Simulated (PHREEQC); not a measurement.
Consider water at 25 °C with 0.0053 mol Cu(NO3)2 and 0.0076 mol H2SO4 per kg of water. Closed to the air; pH follows from the charge balance.

The numbers come from PHREEQC with the ion-association model, phreeqc.dat.

Each row changes one thing in this solution. This is a speciation only: nothing precipitates in the calculation.

| case | pH | ionic strength (mol/kgw) | SO4-2 (mol/kgw) | HSO4- (mol/kgw) |
|---|---|---|---|---|
| as made | 1.96 | 0.0294 | 0.00396 | 0.00264 |
| Cu(NO3)2 from 0.0053 to 0.00106 mol/kgw | 1.97 | 0.0189 | ? | 0.00305 |
| Cu(NO3)2 replaced by Mn(NO3)2 at the same molality | 1.96 | 0.0297 | 0.00402 | 0.00267 |
| temperature from 25 to 15 °C | 1.95 | 0.0300 | 0.00423 | 0.00236 |
| Cu(NO3)2 replaced by Sr(NO3)2 at the same molality | 1.96 | 0.0295 | ? | 0.00265 |
| Cu(NO3)2 left out | 1.97 | 0.0164 | 0.00441 | 0.00319 |
| H2SO4 from 0.0076 to 0.0152 mol/kgw | ? | 0.0416 | ? | 0.00737 |

Q: What belongs in the gaps?

A: 
- Cu(NO3)2 from 0.0053 to 0.00106 mol/kgw, SO4-2 (mol/kgw): 0.00430
- Cu(NO3)2 replaced by Sr(NO3)2 at the same molality, SO4-2 (mol/kgw): 0.00398
- H2SO4 from 0.0076 to 0.0152 mol/kgw, pH: 1.70
- H2SO4 from 0.0076 to 0.0152 mol/kgw, SO4-2 (mol/kgw): 0.00654

Some of these states are supersaturated (in Celestite, for instance).
